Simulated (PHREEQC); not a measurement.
Acid rinse or clean: an equilibrium model

Make-up at 70 °C: 0.0029 mol/kgw HBr, 0.00072 mol/kgw CuSO4 and 0.001 mol/kgw MnSO4. Closed to the air; pH follows from the charge balance.

Model: ion-association model, wateq4f.dat, run in PHREEQC.

Question: Give the saturation index SI = log(IAP/K) of Cu(OH)2 (Cu(OH)2), Tenorite (CuO), Chalcanthite (CuSO4:5H2O), before anything precipitates. Which could form?

Answer: Cu(OH)2 -5.22; Tenorite -4.20; Chalcanthite -4.03. All of them are undersaturated. (pH 2.66.)

Constants without temperature data keep their 25 °C values here.

A positive SI says that a solid can form, not how fast.
